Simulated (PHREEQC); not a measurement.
Predominance of Cu at 10 °C: total Cu 0.0002 mol/kgw, Cl 0.0019, in an inert sodium salt; pH is set by adding NaOH or an inert acid, and the ionic strength runs from 0.0075 to 0.47 mol/kgw over the map. No CO2 enters from the air. The second axis is log10 of total C(4) in mol/kgw; Cu is present as Cu(2), under 0.21 atm of O2. The run lets Tenorite, Malachite, Atacamite precipitate or redissolve, and no other solid.  Each point names the form that holds most of the Cu.

Equilibrium calculation in PHREEQC: ion-association model, wateq4f.dat.

```
log total C(4) | pH from 4 to 13 in steps of 0.75
    -1 | b b d c c c c a a a a a a
  -1.5 | b b b c c c c a a a a a a
    -2 | b b b c c c a a a a a a a
  -2.5 | b b b c c c a a a a a a a
    -3 | b b b c c a a a a a a a a
  -3.5 | b b b c a a a a a a a a a
    -4 | b b b a a a a a a a a a a
  -4.5 | b b b a a a a a a a a a a
    -5 | b b b a a a a a a a a a a
  -5.5 | b b b a a a a a a a a a a
    -6 | b b b a a a a a a a a a a
  -6.5 | b b b a a a a a a a a a a
    -7 | b b b a a a a a a a a a a
```

Key: a = Tenorite (solid), b = Cu+2, c = Malachite (solid), d = CuHCO3+.

Phases and species missing from the database can't appear, and slow reactions may keep a real system off this map. At this temperature some constants are extrapolated from 25 °C, and those without enthalpy data are left unchanged.
